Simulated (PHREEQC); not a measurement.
0.012 g of hydrous ferric oxide (600 m²/g; 0.2 weak and 0.005 strong sites per Fe, Dzombak-Morel constants, diffuse double layer) in 1 kg of water with 0.001 mol/kgw of an inert sodium salt and 1.2e-06 mol/kgw NaAsO2 and 2.2e-07 mol/kgw PbCl2, at 25 °C; the pH is set by adding NaOH or the inert anion's acid. The system is closed to oxygen. No CO2 enters from the air. Nothing may precipitate in this run.

Base run: PHREEQC, ion-association model, wateq4f.dat. Each further column changes one thing. The table gives As sorbed (%).

```
pH    base  no electrostatic term (-no_edl)  background salt from 0.001 to 0.0001 mol/kgw  oxide from 0.012 to 0.06 g/kgw  8.2e-05 mol/kgw Na2HAsO4 added
----  ----  -------------------------------  --------------------------------------------  ------------------------------  ------------------------------
3     67.3                              0.0                                          71.9                            91.4                             0.0
3.5   77.0                              0.1                                           [?]                            94.5                             0.0
4.5   82.4                              1.1                                          83.4                            96.0                             0.0
5     83.1                              3.4                                          83.6                            96.2                             0.0
5.5   83.5                              [?]                                          83.6                            96.3                             0.0
6.5   83.6                              [?]                                          83.6                            96.3                             0.0
7     83.6                              [?]                                          83.6                            96.3                             0.0
7.5   83.4                             79.8                                          83.4                            96.3                             0.0
8.5   80.6                             79.1                                          80.7                             [?]                             0.0
9     74.8                             64.0                                          75.0                            93.8                             0.0
9.5   60.9                              [?]                                          61.3                            88.8                             0.0
10.5  17.6                              3.3                                          18.0                            51.8                             0.0
11     6.3                              4.8                                           [?]                            25.1                             0.0
```

Q: What belongs in the gaps?

A: 
- 3.5, background salt from 0.001 to 0.0001 mol/kgw: 80.3
- 5.5, no electrostatic term (-no_edl): 9.9
- 6.5, no electrostatic term (-no_edl): 48.6
- 7, no electrostatic term (-no_edl): 69.3
- 8.5, oxide from 0.012 to 0.06 g/kgw: 95.5
- 9.5, no electrostatic term (-no_edl): 30.7
- 11, background salt from 0.001 to 0.0001 mol/kgw: 6.4

The oxide is taken as insoluble; below pH 4 it would dissolve. The database has no arsenate complexes of Pb.
